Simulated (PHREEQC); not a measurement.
PHREEQC input (ion-association model, phreeqc.dat):

```
SOLUTION 1
  temp 15
  units mmol/kgw
  pH 7 charge
  N(5) 0.42
  Pb 0.21
  S(6) 0.011
  Mg 0.011
  C(4) 0.5
  Na 0.5
END
```

Output (species under 1e-08 mol/kgw left out):

```
Initial solution 1.

-----------------------------Solution composition------------------------------

	Elements           Molality       Moles

	C(4)              5.000e-04   5.000e-04
	Mg                1.100e-05   1.100e-05
	N(5)              4.200e-04   4.200e-04
	Na                5.000e-04   5.000e-04
	Pb                2.100e-04   2.100e-04
	S(6)              1.100e-05   1.100e-05

----------------------------Description of solution----------------------------

                                       pH  =   6.838      Charge balance
                                       pe  =   4.000
    Specific Conductance (µS/cm,  15°C)  = 63
                        Density (g/cm³)  =   0.99919
                               Volume (L)  =   1.00092
                        Activity of water  =   1.000
                 Ionic strength (mol/kgw)  =   8.335e-04
                       Mass of water (kg)  =   1.000e+00
                 Total alkalinity (eq/kg)  =   5.000e-04
                       Total CO2 (mol/kg)  =   5.000e-04
                       Temperature (°C)  =  15.00
                  Electrical balance (eq)  =   2.067e-19
 Percent error, 100*(Cat-|An|)/(Cat+|An|)  =   0.00
                               Iterations  =  10
                                  Total H  = 1.110127e+02
                                  Total O  = 5.550893e+01

----------------------------Distribution of species----------------------------

                                               Log       Log       Log    mole V
   Species          Molality    Activity  Molality  Activity     Gamma  cm³/mol

   H+              1.497e-07   1.452e-07    -6.825    -6.838    -0.013      0.00
   OH-             3.227e-08   3.124e-08    -7.491    -7.505    -0.014     -4.63
   H2O             5.551e+01   1.000e+00     1.744    -0.000     0.000     18.03
C(4)          5.000e-04
   HCO3-           2.838e-04   2.749e-04    -3.547    -3.561    -0.014     23.77
   CO2             1.047e-04   1.047e-04    -3.980    -3.980     0.000     33.93
   PbCO3           9.399e-05   9.401e-05    -4.027    -4.027     0.000     (0)
   PbHCO3+         1.728e-05   1.673e-05    -4.762    -4.776    -0.014     (0)
   CO3-2           8.016e-08   7.060e-08    -7.096    -7.151    -0.055     -6.43
   NaHCO3          7.936e-08   7.937e-08    -7.100    -7.100     0.000      1.80
   MgHCO3+         3.100e-08   3.002e-08    -7.509    -7.523    -0.014      5.13
   Pb(CO3)2-2      1.896e-08   1.667e-08    -7.722    -7.778    -0.056     (0)
Mg            1.100e-05
   Mg+2            1.095e-05   9.651e-06    -4.960    -5.015    -0.055    -21.45
   MgHCO3+         3.100e-08   3.002e-08    -7.509    -7.523    -0.014      5.13
   MgSO4           1.611e-08   1.611e-08    -7.793    -7.793     0.000      5.40
N(5)          4.200e-04
   NO3-            4.195e-04   4.061e-04    -3.377    -3.391    -0.014     28.37
   PbNO3+          4.753e-07   4.603e-07    -6.323    -6.337    -0.014     (0)
Na            5.000e-04
   Na+             4.999e-04   4.842e-04    -3.301    -3.315    -0.014     -2.10
   NaHCO3          7.936e-08   7.937e-08    -7.100    -7.100     0.000      1.80
   NaSO4-          2.181e-08   2.113e-08    -7.661    -7.675    -0.014     13.92
Pb            2.100e-04
   PbCO3           9.399e-05   9.401e-05    -4.027    -4.027     0.000     (0)
   Pb+2            8.713e-05   7.662e-05    -4.060    -4.116    -0.056    -15.46
   PbHCO3+         1.728e-05   1.673e-05    -4.762    -4.776    -0.014     (0)
   PbOH+           1.062e-05   1.029e-05    -4.974    -4.988    -0.014     (0)
   PbNO3+          4.753e-07   4.603e-07    -6.323    -6.337    -0.014     (0)
   PbSO4           4.005e-07   4.006e-07    -6.397    -6.397     0.000     (0)
   Pb(OH)2         2.756e-08   2.757e-08    -7.560    -7.560     0.000     (0)
   Pb2OH+3         2.357e-08   1.765e-08    -7.628    -7.753    -0.126     (0)
   Pb(CO3)2-2      1.896e-08   1.667e-08    -7.722    -7.778    -0.056     (0)
S(6)          1.100e-05
   SO4-2           1.056e-05   9.297e-06    -4.976    -5.032    -0.055     12.88
   PbSO4           4.005e-07   4.006e-07    -6.397    -6.397     0.000     (0)
   NaSO4-          2.181e-08   2.113e-08    -7.661    -7.675    -0.014     13.92
   MgSO4           1.611e-08   1.611e-08    -7.793    -7.793     0.000      5.40

------------------------------Saturation indices-------------------------------

  Phase               SI** log IAP   log K(288 K,   1 atm)

  Anglesite        -1.30     -9.15   -7.84  PbSO4
  Cerussite         1.99    -11.27  -13.25  PbCO3
  CO2(g)           -2.64     -3.98   -1.34  CO2
  H2(g)           -21.71    -24.78   -3.07  H2
  H2O(g)           -1.77     -0.00    1.77  H2O
  O2(g)           -43.34    -46.16   -2.81  O2
  Pb(OH)2           1.05      9.56    8.51  Pb(OH)2

**For a gas, SI = log10(fugacity). Fugacity = pressure * phi / 1 atm.
  For ideal gases, phi = 1.
```

No solid was allowed to form. The solution is supersaturated, for example in Cerussite, Pb(OH)2, so a real one may precipitate; this is no full list. Rows of some solids may be left out of the saturation table. The pe isn't typed and stays at its default of 4, so the indices of metals, sulfur and redox gases mean little. Solids whose constants lack an enthalpy keep their 25 °C log K in the table.
